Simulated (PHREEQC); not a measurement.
Predominance of As at 10 °C: total As 0.0004 mol/kgw, Br 0.0061, in an inert sodium salt; pH is set by adding NaOH or an inert acid, and the ionic strength runs from 0.029 to 0.15 mol/kgw over the map. No CO2 enters from the air. The second axis is pe, inside the stability field of water, with full redox equilibrium. The run lets Arsenolite, As_native precipitate or redissolve, and no other solid.  Each point names the form that holds most of the As.

All values are PHREEQC results (ion-association model, wateq4f.dat), not measurements.

Problem. At pe = 5, how does the predominant form change with pH (grid from 1 to 13, step 1)?

Solution. H3AsO3 (aq) at pH 1 to 4; H2AsO4- at pH 5 to 6; HAsO4-2 at pH 7 to 11; AsO4-3 at pH 12 to 13.

Problem. At pe = -1, how does the predominant form change with pH (grid from 2 to 13, step 1)?

Solution. As_native (solid) at pH 2 to 4; H3AsO3 (aq) at pH 5 to 7; HAsO4-2 at pH 8 to 11; AsO4-3 at pH 12 to 13.

Phases and species missing from the database can't appear, and slow reactions may keep a real system off this map. Constants without temperature data keep their 25 °C values here. Bromine and chlorine redox is not in the database.
